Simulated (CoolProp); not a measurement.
The fluid at 293.15 K and 0.018 MPa is throttled through a valve to 0.00541 MPa with no heat exchange. The same conditions are run with several fluids, on thermodynamics alone (safety and materials aside).

Model: reference Helmholtz-energy equation of state of each fluid (acetone: Lemmon 2006; CH3F (R41): Lemmon 2006; R245ca: Zhou 2016; trans-2-butene: Lemmon 2005; R123: Younglove 1994), in CoolProp.

```
fluid           temperature change (K)  final density (kg/m³)
--------------  ----------------------  ---------------------
acetone                           -2.0                  0.130
CH3F (R41)                        -0.2                 0.0756
R245ca                            -0.4                  0.299
trans-2-butene                    -0.4                  0.125
R123                              -0.5                  0.341
```
